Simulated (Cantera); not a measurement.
Charge: 1 mol Cu, 4.9 mol NH3, 3.9 mol CO, at 0.190 bar.

Equilibrium computed with Cantera from the NASA thermochemical tables; the gas is ideal and each condensed phase is pure. Candidate condensed phases: C, C6H6, C7H8, C8H18, Cu, CuO, Cu(OH)2, Cu2O, H2O; 139 gas species. Rates play no part.

Q: At 1177 °C, list the 5 most abundant gas species with their mole fractions, and the condensed phases.

A: H2 0.536, CO 0.285, N2 0.179, H2O 0.000156, HCN 0.000105. Condensed: Cu(l).
